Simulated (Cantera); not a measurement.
A closed system holds: 1 mol Ti(NMe2)4, 0.2 mol N2, 10 mol H2.

Cantera equilibrium calculation (NASA polynomials, part measured and part estimated; ideal gas, pure solids and liquids). Candidate condensed phases: C, C6H6, C7H8, C8H18, Ti, TiC, TiN; 93 gas species. The feed counts by its element totals alone. Mutual solubility and eutectic melting of coexisting phases are not modelled. TiN, TiC: taken at fixed stoichiometry. Condensed phases not in the tables: solid solutions among these carbides, nitrides and lower oxides. Equilibrium is a limit: real reactors are often held back by kinetics, nucleation or transport.

Stable condensed phases, one row left out:

```
T in K \ P in Pa
             10     32    100    320   1000   3200  10000  32000 100000
   1825       A      A      A      A      A      A      A      A      A
   1775       A      A      A      A      A      A      A      A      A
   1725       A      A      A      A      A      A      A      A      A
   1675       A      A      A      A      A      A      A      A      A
   1625       A      A      A      A      A      A      A      A      B
   1525       A      A      A      A      A      A      A      B      B
   1475       A      A      A      A      A      A      B      B      B
   1425       A      A      A      A      A      C      B      B      B
   1375       A      A      A      A      A      B      B      B      B
   1325       A      A      A      A      B      B      B      B      B
   1275       A      A      A      B      B      B      B      B      B
```

A: C + TiC; B: C + TiN; C: C + TiC + TiN.

Task: Give the row for 1575 K.

Result: 10: C + TiC; 32: C + TiC; 100: C + TiC; 320: C + TiC; 1000: C + TiC; 3200: C + TiC; 10000: C + TiC; 32000: C + TiC + TiN; 100000: C + TiN.
